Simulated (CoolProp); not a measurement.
A single-stage vapour-compression cycle with the fluid: evaporating at 269.15 K (dew point), condensing at 323.15 K (bubble point), superheat 2 K, subcooling 5 K, compressor efficiency 0.75, no pressure losses. The same conditions are run with several fluids, on thermodynamics alone (safety and materials aside).

The numbers come from the reference Helmholtz-energy equation of state of each fluid (R245ca: Zhou 2016; R1234yf: Lemmon 2022; isobutane: Bücker 2006; propylene: Lemmon 2013; vinyl chloride: Thol 2022; R1234ze(E): Thol 2016) in CoolProp.

| fluid | cooling COP | pressure ratio | discharge temperature (K) | refrigerating effect (kJ/kg) | volumetric capacity (kJ/m³) |
|---|---|---|---|---|---|
| R245ca | 3.07 | 8.60 | 331.7 | 155 | 262 |
| R1234yf | 2.70 | 4.73 | 329.2 | 100 | 1530 |
| isobutane | 2.96 | 5.04 | 329.8 | 243 | 896 |
| propylene | 2.82 | 3.97 | 347.3 | 258 | 2800 |
| vinyl chloride | 3.19 | 5.23 | 374.1 | 274 | 1180 |
| R1234ze(E) | 2.87 | 5.35 | 332.3 | 121 | 1220 |
